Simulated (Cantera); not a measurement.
Cantera run:

```python
import numpy as np
import cantera as ct

gas_names = """
    NH3 O3 H2
""".split()
cond_names = """
    Cr2O3(s) Cr2O3(L) CrN(s)
""".split()


def load(file, names, dense=False):
    # The tables refer to 1 bar. Condensed volumes are neglected.
    table = {s.name: s for s in ct.Species.list_from_file(file)}
    out = []
    for n in names:
        d = dict(table[n].input_data)
        d["thermo"] = dict(d["thermo"], **{"reference-pressure": 1e5})
        if dense:
            d["equation-of-state"] = {"model": "constant-volume", "density": "1e6 g/cm^3"}
        out.append(ct.Species.from_dict(d))
    return out


species = {s.name: s for s in load("nasa_gas.yaml", gas_names) + load("nasa_condensed.yaml", cond_names)}
# Each term lists the table entries of one substance; the one whose range holds T is used.
reactions = {
    'Cr2O3 + 2 NH3(g) = O3(g) + 3 H2(g) + 2 CrN':
        [(-1, ['Cr2O3(s)', 'Cr2O3(L)']), (-2, ['NH3']), (1, ['O3']), (3, ['H2']), (2, ['CrN(s)'])],
}


def pick(names, T):
    return next(species[n] for n in names if species[n].thermo.min_temp <= T <= species[n].thermo.max_temp)


results = []
for label, terms in reactions.items():
    print(label)
    print("     T/K   dH/kJ  dS/(J/K)   dG/kJ   log10 K")
    for T in [950, 1150, 1350, 1550, 1750]:
        used = [(nu, pick(names, T)) for nu, names in terms]
        dH = sum(nu * s.thermo.h(T) for nu, s in used) / 1e6
        dS = sum(nu * s.thermo.s(T) for nu, s in used) / 1e3
        dG = dH - T * dS / 1e3
        logK = -dG * 1e6 / (ct.gas_constant * T * np.log(10))
        results.append((label, T, dH, dS, dG, logK, [s.name for _, s in used]))
        print(f"{T:8g} {dH:8.1f} {dS:8.1f} {dG:8.1f} {logK:8.2f}")
```

It prints:

```
Cr2O3 + 2 NH3(g) = O3(g) + 3 H2(g) + 2 CrN
     T/K   dH/kJ  dS/(J/K)   dG/kJ   log10 K
     950   1152.1    275.0    890.9   -48.98
    1150   1154.4    277.2    835.7   -37.96
    1350   1155.7    278.2    780.1   -30.18
    1550   1156.7    278.9    724.4   -24.41
    1750   1157.6    279.5    668.5   -19.95
```

Standard-state values (1 bar) from the NASA 1993 polynomials, evaluated with Cantera. Condensed species are held in their standard states even where they would react or evaporate.
